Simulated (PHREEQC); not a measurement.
Part of a PHREEQC output (ion-association model, wateq4f.dat) (species under 1e-09 mol/kgw left out):

```
Initial solution 1.

-----------------------------Solution composition------------------------------

	Elements           Molality       Moles

	C(4)              6.400e-03   6.400e-03
	Na                1.970e-02   1.970e-02
	P                 6.900e-03   6.900e-03

----------------------------Description of solution----------------------------

                                       pH  =   8.147      Charge balance
                                       pe  =   4.000
                        Activity of water  =   0.999
                 Ionic strength (mol/kgw)  =   2.586e-02
                       Mass of water (kg)  =   1.000e+00
                 Total alkalinity (eq/kg)  =   1.280e-02
                       Total CO2 (mol/kg)  =   6.400e-03
                       Temperature (°C)  =  20.00
                  Electrical balance (eq)  =  -8.769e-17
 Percent error, 100*(Cat-|An|)/(Cat+|An|)  =  -0.00
                               Iterations  =   8
                                  Total H  = 1.110261e+02
                                  Total O  = 5.555293e+01

----------------------------Distribution of species----------------------------

                                               Log       Log       Log    mole V
   Species          Molality    Activity  Molality  Activity     Gamma  cm³/mol

   OH-             1.114e-06   9.509e-07    -5.953    -6.022    -0.069     (0)
   H+              8.102e-09   7.135e-09    -8.091    -8.147    -0.055      0.00
   H2O             5.551e+01   9.994e-01     1.744    -0.000     0.000     18.05
C(4)          6.400e-03
   HCO3-           6.193e-03   5.353e-03    -2.208    -2.271    -0.063     (0)
   CO2             9.152e-05   9.207e-05    -4.038    -4.036     0.003     (0)
   CO3-2           5.660e-05   3.159e-05    -4.247    -4.500    -0.253     (0)
   NaHCO3          5.023e-05   5.053e-05    -4.299    -4.296     0.003     (0)
   NaCO3-          8.841e-06   7.642e-06    -5.053    -5.117    -0.063     (0)
Na            1.970e-02
   Na+             1.951e-02   1.679e-02    -1.710    -1.775    -0.065     (0)
   NaHPO4-         1.317e-04   1.138e-04    -3.880    -3.944    -0.063     (0)
   NaHCO3          5.023e-05   5.053e-05    -4.299    -4.296     0.003     (0)
   NaCO3-          8.841e-06   7.642e-06    -5.053    -5.117    -0.063     (0)
P             6.900e-03
   HPO4-2          6.292e-03   3.478e-03    -2.201    -2.459    -0.257     (0)
   H2PO4-          4.758e-04   4.112e-04    -3.323    -3.386    -0.063     (0)
   NaHPO4-         1.317e-04   1.138e-04    -3.880    -3.944    -0.063     (0)
   PO4-3           7.535e-07   1.985e-07    -6.123    -6.702    -0.579     (0)

------------------------------Saturation indices-------------------------------

  Phase               SI** log IAP   log K(293 K,   1 atm)

  CO2(g)           -2.63     -4.04   -1.41  CO2
  H2(g)           -24.29    -27.42   -3.13  H2
  H2O(g)           -1.64     -0.00    1.64  H2O
  Nahcolite        -3.45     -4.05   -0.59  NaHCO3
  Natron           -6.54     -8.05   -1.51  Na2CO3:10H2O
  O2(g)           -36.32    -39.18   -2.85  O2
  Thermonatrite    -8.21     -8.05    0.16  Na2CO3:H2O
  Trona           -11.53    -12.10   -0.57  NaHCO3:Na2CO3:2H2O

**For a gas, SI = log10(fugacity). Fugacity = pressure * phi / 1 atm.
  For ideal gases, phi = 1.
```

What share of the P does its main species hold, and what mean charge does dissolved P carry?

HPO4-2 holds 91 % of the P; over all its species the charge per P is -1.91.

Precipitation was switched off in this run. H3PO4, which wateq4f.dat lacks, is added to it with the constant of phreeqc.dat. Rows of some solids may be left out of the saturation table. The pe isn't typed and stays at its default of 4, so the indices of metals, sulfur and redox gases mean little.
